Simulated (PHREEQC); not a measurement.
PHREEQC input (Pitzer model, pitzer.dat):

```
SOLUTION 1
  temp 20
  units mmol/kgw
  pH 7 charge
  C(4) 23
  Na 23
  S(6) 0.96
  Mg 0.96
END
```

Output (species under 1e-10 mol/kgw left out):

```
Initial solution 1.

-----------------------------Solution composition------------------------------

	Elements           Molality       Moles

	C(4)              2.300e-02   2.300e-02
	Mg                9.600e-04   9.600e-04
	Na                2.300e-02   2.300e-02
	S(6)              9.600e-04   9.600e-04

----------------------------Description of solution----------------------------

                                       pH  =   8.189      Charge balance
                                       pe  =   4.000
    Specific Conductance (µS/cm,  20°C)  = 1916
                        Density (g/cm³)  =   0.99973
                               Volume (L)  =   1.00232
                        Activity of water  =   0.999
                 Ionic strength (mol/kgw)  =   2.699e-02
                       Mass of water (kg)  =   1.000e+00
                 Total alkalinity (eq/kg)  =   2.300e-02
                       Total CO2 (mol/kg)  =   2.300e-02
                       Temperature (°C)  =  20.00
                  Electrical balance (eq)  =   2.909e-13
 Percent error, 100*(Cat-|An|)/(Cat+|An|)  =   0.00
                               Iterations  =  12
                         Gamma iterations  =   3
                      Osmotic coefficient  =   0.96561
                         Density of water  =   0.99820
                                  Total H  = 1.110348e+02
                                  Total O  = 5.557874e+01

----------------------------Distribution of species----------------------------

                                                    MacInnes  MacInnes
                                MacInnes       Log       Log       Log    mole V
   Species          Molality    Activity  Molality  Activity     Gamma  cm³/mol

   OH-             1.246e-06   1.058e-06    -5.905    -5.976    -0.071     -4.18
   H+              8.019e-09   6.465e-09    -8.096    -8.189    -0.094      0.00
   H2O             5.551e+01   9.992e-01     1.744    -0.000     0.000     18.05
C(4)          2.300e-02
   HCO3-           2.236e-02   2.110e-02    -1.650    -1.676    -0.025     24.50
   CO2             3.197e-04   3.211e-04    -3.495    -3.493     0.002     34.19
   CO3-2           2.759e-04   1.342e-04    -3.559    -3.872    -0.313     -3.84
   MgCO3           4.247e-05   4.247e-05    -4.372    -4.372     0.000    -17.08
Mg            9.600e-04
   Mg+2            9.174e-04   4.011e-04    -3.037    -3.397    -0.359    -21.28
   MgCO3           4.247e-05   4.247e-05    -4.372    -4.372     0.000    -17.08
   MgOH+           7.673e-08   6.174e-08    -7.115    -7.209    -0.094     (0)
Na            2.300e-02
   Na+             2.300e-02   2.078e-02    -1.638    -1.682    -0.044     -1.57
S(6)          9.600e-04
   SO4-2           9.600e-04   4.545e-04    -3.018    -3.342    -0.325     14.37
   HSO4-           2.852e-10   2.439e-10    -9.545    -9.613    -0.068     40.03

------------------------------Saturation indices-------------------------------

  Phase               SI** log IAP   log K(293 K,   1 atm)

  Brucite          -4.41    -15.35  -10.94  Mg(OH)2
  Burkeite        -19.88    -20.65   -0.77  Na6CO3(SO4)2
  CO2(g)           -2.09     -3.49   -1.41  CO2
  Epsomite         -4.86     -6.74   -1.89  MgSO4:7H2O
  H2O(g)           -1.63     -0.00    1.63  H2O
  Hexahydrite      -5.19     -6.74   -1.55  MgSO4:6H2O
  Kieserite        -6.55     -6.74   -0.18  MgSO4:H2O
  Leonhardite      -5.85     -6.74   -0.89  MgSO4:4H2O
  Magnesite         0.55     -7.27   -7.82  MgCO3
  Mirabilite       -5.25     -6.71   -1.46  Na2SO4:10H2O
  Nahcolite        -3.00    -13.74  -10.74  NaHCO3
  Natron           -6.42     -7.24   -0.82  Na2CO3:10H2O
  Pentahydrite     -5.46     -6.74   -1.28  MgSO4:5H2O
  Thenardite       -6.43     -6.71   -0.28  Na2SO4
  Trona            -9.60    -20.98  -11.38  Na3H(CO3)2:2H2O

**For a gas, SI = log10(fugacity). Fugacity = pressure * phi / 1 atm.
  For ideal gases, phi = 1.
```

This is a speciation only: nothing precipitates in the calculation. The solution is supersaturated, for example in Magnesite (slow to form), so a real one may precipitate; this is no full list. Species that the database lacks are ignored. Rows of some solids may be left out of the saturation table. The pe isn't typed and stays at its default of 4, so the indices of metals, sulfur and redox gases mean little.
